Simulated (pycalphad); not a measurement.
Source of the numbers: pycalphad with the COST 507 light-alloy database (1999); pressure 1 atm. These are 1990s assessments: newer ones move some temperatures and phases. Phase fractions are per mole of atoms.

Give the equilibrium state of Si-70.5Ti (at.%) at 1827 °C.

LIQUID, fraction 0.575, with 76.1 Ti at.%; SI3TI5, fraction 0.425, with 62.9 Ti at.%.

Give the equilibrium state of Si-70.5Ti (at.%) at 627 °C.

SITI3, fraction 0.634, with 75.0 Ti at.%; SI3TI5, fraction 0.366, with 62.7 Ti at.%.

Database names, with the compositions (at.%) that they take in these runs: SI3TI5: Ti 63 Si 36; SITI3: Ti 75 Si 25.
